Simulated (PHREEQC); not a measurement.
0.038 g of hydrous ferric oxide (600 m²/g; 0.2 weak and 0.005 strong sites per Fe, Dzombak-Morel constants, diffuse double layer) in 1 kg of water with 0.005 mol/kgw of an inert sodium salt and 9.6e-06 mol CdCl2 and 2.5e-05 mol NaF, at 25 °C; the pH is set by adding NaOH or the inert anion's acid. Oxygen alone is held at its pressure in air (log pO2 = -0.68). No CO2 enters from the air. No solid was allowed to form.

The numbers come from PHREEQC with the ion-association model, wateq4f.dat.

Task: Predict Cd sorbed (%), F sorbed (%) at pH = 5.33, 6.67, 8.

Result: 
```csv
pH,Cd sorbed (%),F sorbed (%)
5.33,0.3,33.4
6.67,17.3,5.6
8,80.0,0.4
```
